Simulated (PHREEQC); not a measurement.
Predominance of Mn at 25 °C: total Mn 3e-06 mol/kgw, in an inert sodium salt; pH is set by adding NaOH or an inert acid, and the ionic strength runs from 0.010 to 0.41 mol/kgw over the map. No CO2 enters from the air. The second axis is log10 of total C(4) in mol/kgw; Mn is present as Mn(2), closed to oxygen. Only these solids could form: Rhodochrosite, Pyrochroite.  Each point names the form that holds most of the Mn.

Computed with PHREEQC (ion-association model, wateq4f.dat).

```
log total C(4) | pH from 2 to 12 in steps of 0.62
    -1 | 11111114422222222
  -1.5 | 11111111122222222
    -2 | 11111111122222223
  -2.5 | 11111111112222223
    -3 | 11111111111222223
  -3.5 | 11111111111222233
    -4 | 11111111111122233
  -4.5 | 11111111111111333
    -5 | 11111111111111333
  -5.5 | 11111111111111333
    -6 | 11111111111111333
  -6.5 | 11111111111111333
    -7 | 11111111111111333
```

Key: 1 = Mn+2, 2 = Rhodochrosite (solid), 3 = Pyrochroite (solid), 4 = MnHCO3+.

Phases and species missing from the database can't appear, and slow reactions may keep a real system off this map.
